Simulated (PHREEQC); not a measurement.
Dissolve 0.25 mol/kgw NaOH, 8.5e-05 mol/kgw H4SiO4 and 0.0013 mol/kgw Na2CO3 at 25 °C. Closed to the air; pH follows from the charge balance.

The numbers come from PHREEQC with the ion-association model, wateq4f.dat.

Problem. Give the saturation index SI = log(IAP/K) of SiO2(a) (SiO2), Quartz (SiO2), Natron (Na2CO3:10H2O), before anything precipitates. Which could form?

Solution. SiO2(a) -5.50; Quartz -4.23; Natron -3.99. All of them are undersaturated. (pH 13.24.)
